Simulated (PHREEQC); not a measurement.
Model water analysis in mg/kgw, 25 °C, pH 7.34:

| constituent | mg/kgw |
|---|---|
| Na | 4700 |
| K | 11.9 |
| Ca | 417 |
| Mg | 202 |
| Cl | 7990 |
| S(6) as SO4 | 648 |
| Alkalinity as HCO3 | 86.7 |
| Ba | 2.75 |

Valence states are taken as typed.

Computed with PHREEQC (Pitzer model, pitzer.dat).

Question: The ionic strength comes out as 0.267 mol/kgw. What activity coefficients do Na+, Cl-, Ba+2, Mg+2, HCO3- get?

Answer: Na+ 0.74, Cl- 0.70, Ba+2 0.25, Mg+2 0.29, HCO3- 0.77. Single-ion values are on the MacInnes scale.

Precipitation was switched off in this run. The solution is supersaturated, for example in Barite, so a real one may precipitate; this is no full list.
